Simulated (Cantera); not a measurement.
A closed system holds: 1 mol C2F6, 0.022 mol CH4, equilibrated at 2498.15 K and 950 Pa.

Equilibrium computed with Cantera from the NASA thermochemical tables; the gas is ideal and each condensed phase is pure. The feed counts by its element totals alone. Gases not in the tables: C2F6 and larger saturated fluorocarbons. Rates play no part.

```csv
species,before,after
F,0.577,0.808
CF,0.0187,0.0712
C3,5.08e-5,0.0536
CF2,0.364,0.00367
CF4,0.0144,5.71e-9
C2,4.68e-6,0.0139
C,1.71e-5,0.0361
HF,0.0208,0.0109
C4,3.13e-8,0.000175
CF3,0.00564,1.01e-6
C2H,3.77e-9,1.49e-5
C5,1.50e-7,0.000414
H,4.91e-6,0.00226
C2F2,3.70e-5,1.97e-6
"C(graphite), mol",0.318,0
```
Gas species are given as mole fractions.

### Question
Name the change that produced these shifts.
(A) CH4 from 0.022 to 0.015 mol
(B) temperature from 2498.15 K to 3325 K
(C) CH4 from 0.022 to 0.0096 mol
(D) C2F6 replaced by CF4

### Answer
B, temperature from 2498.15 K to 3325 K
